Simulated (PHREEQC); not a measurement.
0.19 g of hydrous ferric oxide (600 m²/g; 0.2 weak and 0.005 strong sites per Fe, Dzombak-Morel constants, diffuse double layer) in 1 kg of water with 0.01 mol/kgw of an inert sodium salt and 7.6e-07 mol/kgw CdCl2 and 1.6e-06 mol/kgw Na2SO4, at 25 °C; the pH is set by adding NaOH or the inert anion's acid. Oxygen alone is held at its pressure in air (log pO2 = -0.68). The system is closed to CO2. Nothing may precipitate in this run.

Model: ion-association model, wateq4f.dat, run in PHREEQC.

Question: Predict S sorbed (%), surface charge σ (C/m²) at pH = 4, 7, 7.75, 8.12, 9.25.

Answer: 
```
pH    S sorbed (%)  surface charge σ (C/m²)
----  ------------  -----------------------
4            100.0                    0.215
7             13.7                    0.017
7.75           0.7                    0.005
8.12           0.1                    0.000
9.25           0.0                   -0.018
```
